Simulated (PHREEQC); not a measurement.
## Brackish or sea water: an equilibrium model

A made-up water analysis in mmol/kgw, 25 °C, pH 7.11: Na 116; K 28.3; Ca 22.3; Mg 34.4; Cl 191; S(6) 32.9; Alkalinity (meq/kgw) 0.236; B 0.0606; Sr 0.536.

Valence states are taken as typed.

Computed with PHREEQC (Pitzer model, pitzer.dat).

No solid was allowed to form.

What activity of water does the model give?

activity of water 0.993.

In which forms is B present?

B(OH)3 98 %, B(OH)4- 1.3 % of the B.

Saturation is exceeded, for instance for Celestite; the values hold only as long as no solid forms. Complexes and solids missing from the database can't appear.
